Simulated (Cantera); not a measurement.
## Reactions in the system Cl-H-K-N

Standard-state values (1 bar) from the NASA 1993 polynomials, evaluated with Cantera. Values are per mole of reaction as written; species without (g) are pure solids or liquids, kept so even where they would boil at 1 bar.

2 NH₄Cl + 2 K(g) → 2 KCl(g) + N₂(g) + 8 H(g)

```tsv
T (K)	ΔH° (kJ)	ΔS° (J/K)	ΔG° (kJ)	log10 K
548	1766.7	1081.4	1174.1	-111.91
573	1767.6	1082.9	1147.1	-104.56
598	1768.3	1084.2	1120.0	-97.83
623	1768.9	1085.2	1092.9	-91.63
648	1769.4	1086.0	1065.7	-85.90
673	1769.8	1086.5	1038.6	-80.61
698	1770.0	1086.8	1011.4	-75.69
723	1770.0	1086.9	984.2	-71.11
748	1770.0	1086.8	957.1	-66.83
773	1769.8	1086.5	929.9	-62.83
```
